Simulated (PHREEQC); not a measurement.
PHREEQC input (ion-association model, phreeqc.dat):

```
SOLUTION 1
  temp 20
  units mmol/kgw
  pH 7 charge
  S(-2) 1.8
  Na 20.6
  Cl 17
END
```

Output (species under 1e-12 mol/kgw left out):

```
Initial solution 1.

-----------------------------Solution composition------------------------------

	Elements           Molality       Moles

	Cl                1.700e-02   1.700e-02
	Na                2.060e-02   2.060e-02
	S(-2)             1.800e-03   1.800e-03

----------------------------Description of solution----------------------------

                                       pH  =  11.346      Charge balance
                                       pe  =   4.000
    Specific Conductance (µS/cm,  20°C)  = 2252
                        Density (g/cm³)  =   0.99907
                               Volume (L)  =   1.00210
                        Activity of water  =   0.999
                 Ionic strength (mol/kgw)  =   2.065e-02
                       Mass of water (kg)  =   1.000e+00
                 Total alkalinity (eq/kg)  =   3.600e-03
                       Temperature (°C)  =  20.00
                  Electrical balance (eq)  =  -1.173e-12
 Percent error, 100*(Cat-|An|)/(Cat+|An|)  =  -0.00
                               Iterations  =   8
                                  Total H  = 1.110159e+02
                                  Total O  = 5.550797e+01

----------------------------Distribution of species----------------------------

                                               Log       Log       Log    mole V
   Species          Molality    Activity  Molality  Activity     Gamma  cm³/mol

   OH-             1.751e-03   1.517e-03    -2.757    -2.819    -0.062     -4.21
   H+              5.074e-12   4.511e-12   -11.295   -11.346    -0.051      0.00
   H2O             5.551e+01   9.993e-01     1.744    -0.000     0.000     18.05
Cl            1.700e-02
   Cl-             1.700e-02   1.475e-02    -1.770    -1.831    -0.062     18.01
Na            2.060e-02
   Na+             2.060e-02   1.797e-02    -1.686    -1.745    -0.059     -1.60
S(-2)         1.800e-03
   HS-             1.751e-03   1.516e-03    -2.757    -2.819    -0.062     20.45
   S-2             4.927e-05   2.866e-05    -4.307    -4.543    -0.235     (0)
   H2S             6.966e-08   6.999e-08    -7.157    -7.155     0.002     37.14

------------------------------Saturation indices-------------------------------

  Phase               SI** log IAP   log K(293 K,   1 atm)

  H2(g)           -30.73    -33.82   -3.09  H2
  H2O(g)           -1.63     -0.00    1.63  H2O
  H2S(g)           -6.16    -14.16   -8.00  H2S
  Halite           -5.14     -3.58    1.57  NaCl
  O2(g)           -23.53    -26.38   -2.85  O2
  Sulfur           18.54     23.54    5.00  S

**For a gas, SI = log10(fugacity). Fugacity = pressure * phi / 1 atm.
  For ideal gases, phi = 1.
```

This is a speciation only: nothing precipitates in the calculation. Rows of some solids may be left out of the saturation table. The pe isn't typed and stays at its default of 4, so the indices of metals, sulfur and redox gases mean little.
